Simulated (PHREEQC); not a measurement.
## Brine: an equilibrium model

Consider water at 20 °C with 1.62 mol KCl and 0.22 mol H3BO3 per kg of water. Closed to the air; pH follows from the charge balance.

Model: Pitzer model, pitzer.dat, run in PHREEQC.

**Question.** Give the saturation index SI = log(IAP/K) of Boric_acid,s (B(OH)3), KB5O8:4H2O (KB5O8:4H2O), Sylvite (KCl), before anything precipitates. Which could form?

**Answer.** Boric_acid,s -0.70; KB5O8:4H2O -3.73; Sylvite -0.91. All of them are undersaturated. (pH 4.54.)

In brines, pH and single-ion activities rest on the MacInnes convention.

A positive SI says that a solid can form, not how fast.
